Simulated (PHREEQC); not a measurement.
PHREEQC input (ion-association model, wateq4f.dat):

```
SOLUTION 1
  temp 25
  units mmol/kgw
  pH 7 charge
  Si 1.6
  F 9.6
  Na 3.2
  S(6) 6.6
  Ni 6.6
END
```

Output (species under 1e-10 mol/kgw left out):

```
Initial solution 1.

-----------------------------Solution composition------------------------------

	Elements           Molality       Moles

	F                 9.600e-03   9.600e-03
	Na                3.200e-03   3.200e-03
	Ni                6.600e-03   6.600e-03
	S(6)              6.600e-03   6.600e-03
	Si                1.600e-03   1.600e-03

----------------------------Description of solution----------------------------

                                       pH  =   3.260      Charge balance
                                       pe  =   4.000
                        Activity of water  =   1.000
                 Ionic strength (mol/kgw)  =   2.506e-02
                       Mass of water (kg)  =   1.000e+00
                 Total alkalinity (eq/kg)  =  -6.400e-03
                       Temperature (°C)  =  25.00
                  Electrical balance (eq)  =  -3.630e-13
 Percent error, 100*(Cat-|An|)/(Cat+|An|)  =  -0.00
                               Iterations  =  11
                                  Total H  = 1.110164e+02
                                  Total O  = 5.553460e+01

----------------------------Distribution of species----------------------------

                                               Log       Log       Log    mole V
   Species          Molality    Activity  Molality  Activity     Gamma  cm³/mol

   H+              6.235e-04   5.493e-04    -3.205    -3.260    -0.055      0.00
   H2O             5.551e+01   9.997e-01     1.744    -0.000     0.000     18.07
F             9.600e-03
   F-              1.684e-03   1.439e-03    -2.774    -2.842    -0.068     (0)
   HF              1.179e-03   1.185e-03    -2.929    -2.926     0.003     (0)
   SiF6-2          1.103e-03   6.116e-04    -2.957    -3.214    -0.256     (0)
   NiF+            9.201e-05   7.907e-05    -4.036    -4.102    -0.066     (0)
   HF2-            7.659e-06   6.544e-06    -5.116    -5.184    -0.068     (0)
   H2F2            3.640e-06   3.662e-06    -5.439    -5.436     0.003     (0)
   NaF             2.236e-06   2.249e-06    -5.650    -5.648     0.003     (0)
Na            3.200e-03
   Na+             3.155e-03   2.717e-03    -2.501    -2.566    -0.065     (0)
   NaSO4-          4.292e-05   3.712e-05    -4.367    -4.430    -0.063     (0)
   NaF             2.236e-06   2.249e-06    -5.650    -5.648     0.003     (0)
Ni            6.600e-03
   Ni+2            5.052e-03   2.754e-03    -2.297    -2.560    -0.263     (0)
   NiSO4           1.456e-03   1.464e-03    -2.837    -2.834     0.003     (0)
   NiF+            9.201e-05   7.907e-05    -4.036    -4.102    -0.066     (0)
   Ni(SO4)2-2      3.933e-07   2.144e-07    -6.405    -6.669    -0.263     (0)
   NiOH+           8.052e-10   6.918e-10    -9.094    -9.160    -0.066     (0)
S(6)          6.600e-03
   SO4-2           4.931e-03   2.727e-03    -2.307    -2.564    -0.257     (0)
   NiSO4           1.456e-03   1.464e-03    -2.837    -2.834     0.003     (0)
   HSO4-           1.693e-04   1.456e-04    -3.771    -3.837    -0.065     (0)
   NaSO4-          4.292e-05   3.712e-05    -4.367    -4.430    -0.063     (0)
   Ni(SO4)2-2      3.933e-07   2.144e-07    -6.405    -6.669    -0.263     (0)
Si            1.600e-03
   SiF6-2          1.103e-03   6.116e-04    -2.957    -3.214    -0.256     (0)
   H4SiO4          4.966e-04   4.994e-04    -3.304    -3.302     0.003     (0)
   H3SiO4-         1.564e-10   1.341e-10    -9.806    -9.873    -0.067     (0)

------------------------------Saturation indices-------------------------------

  Phase               SI** log IAP   log K(298 K,   1 atm)

  Bunsenite        -8.49      3.96   12.45  NiO
  Chalcedony        0.25     -3.30   -3.55  SiO2
  Cristobalite      0.29     -3.30   -3.59  SiO2
  H2(g)           -14.52    -17.67   -3.15  H2
  H2O(g)           -1.51     -0.00    1.51  H2O
  Mirabilite       -6.58     -7.70   -1.11  Na2SO4:10H2O
  Morenosite       -2.77     -5.13   -2.36  NiSO4:7H2O
  Ni(OH)2          -6.84      3.96   10.80  Ni(OH)2
  Ni2SiO4          -9.92      4.62   14.54  Ni2SiO4
  Ni4(OH)6SO4     -25.24      6.76   32.00  Ni4(OH)6SO4
  O2(g)           -54.15    -57.04   -2.89  O2
  Quartz            0.68     -3.30   -3.98  SiO2
  Retgersite       -3.09     -5.13   -2.04  NiSO4:6H2O
  Silicagel        -0.28     -3.30   -3.02  SiO2
  SiO2(a)          -0.59     -3.30   -2.71  SiO2
  Thenardite       -7.52     -7.70   -0.18  Na2SO4

**For a gas, SI = log10(fugacity). Fugacity = pressure * phi / 1 atm.
  For ideal gases, phi = 1.
```

No solid was allowed to form. Saturation is exceeded, for instance for Quartz (slow to form), Chalcedony (slow to form); the values hold only as long as no solid forms. SiF6-2 is the database's only silicon fluoride. Rows of some solids may be left out of the saturation table. The pe isn't typed and stays at its default of 4, so the indices of metals, sulfur and redox gases mean little.
